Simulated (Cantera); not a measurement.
# Adiabatic ignition

An adiabatic, constant-volume homogeneous reactor starts with C2H4 : O2 : N2 = 1 : 1.5 : 5.64 (molar parts), at 1598 K and 10.0 bar.

Detailed kinetics in Cantera: GRI-Mech 3.0 (53 species, 325 reactions). GRI-Mech 3.0 was tuned for natural gas; its chemistry of ethylene as a main component is partial and can be far from experiment. Above 3000 K some thermodynamic fits are extrapolated.

```json
[
 {"t (s)": "7.00e-6", "T (K)": "3238", "P (bar)": "24.4", "x C2H4": "<1e-12", "x O2": "0.000171", "x H2O": "0.0777", "x OH": "0.00572", "x HCO": "5.92e-6"},
 {"t (s)": "2.79e-5", "T (K)": "3236", "P (bar)": "24.3", "x C2H4": "<1e-12", "x O2": "0.000171", "x H2O": "0.0776", "x OH": "0.00571", "x HCO": "5.93e-6"},
 {"t (s)": "0.000111", "T (K)": "3236", "P (bar)": "24.3", "x C2H4": "<1e-12", "x O2": "0.000171", "x H2O": "0.0776", "x OH": "0.00571", "x HCO": "5.93e-6"},
 {"t (s)": "0.000442", "T (K)": "3236", "P (bar)": "24.3", "x C2H4": "<1e-12", "x O2": "0.000171", "x H2O": "0.0776", "x OH": "0.00571", "x HCO": "5.93e-6"},
 {"t (s)": "0.00176", "T (K)": "3236", "P (bar)": "24.3", "x C2H4": "<1e-12", "x O2": "0.000171", "x H2O": "0.0776", "x OH": "0.00571", "x HCO": "5.93e-6"},
 {"t (s)": "0.00700", "T (K)": "3236", "P (bar)": "24.3", "x C2H4": "<1e-12", "x O2": "0.000171", "x H2O": "0.0776", "x OH": "0.00571", "x HCO": "5.93e-6"},
 {"t (s)": "0.0279", "T (K)": "3236", "P (bar)": "24.3", "x C2H4": "<1e-12", "x O2": "0.000171", "x H2O": "0.0776", "x OH": "0.00571", "x HCO": "5.93e-6"},
 {"t (s)": "0.111", "T (K)": "3236", "P (bar)": "24.3", "x C2H4": "<1e-12", "x O2": "0.000171", "x H2O": "0.0776", "x OH": "0.00571", "x HCO": "5.93e-6"},
 {"t (s)": "0.442", "T (K)": "3236", "P (bar)": "24.3", "x C2H4": "<1e-12", "x O2": "0.000171", "x H2O": "0.0776", "x OH": "0.00571", "x HCO": "5.93e-6"},
 {"t (s)": "1.76", "T (K)": "3236", "P (bar)": "24.3", "x C2H4": "<1e-12", "x O2": "0.000171", "x H2O": "0.0776", "x OH": "0.00571", "x HCO": "5.93e-6"},
 {"t (s)": "7.00", "T (K)": "3236", "P (bar)": "24.3", "x C2H4": "<1e-12", "x O2": "0.000171", "x H2O": "0.0776", "x OH": "0.00571", "x HCO": "5.93e-6"}
]
```
x: mole fraction; the columns are a selection and need not sum to one.

time of steepest temperature rise: 2.71 µs
temperature at 7.00 s: 3236 K
equilibrium temperature: 3236 K
x(C2H4) at 7.00 s: <1e-12 (gas-phase equilibrium <1e-12)
x(O2) at 7.00 s: 0.000171 (gas-phase equilibrium 0.000171)
x(H2O) at 7.00 s: 0.0776 (gas-phase equilibrium 0.0776)
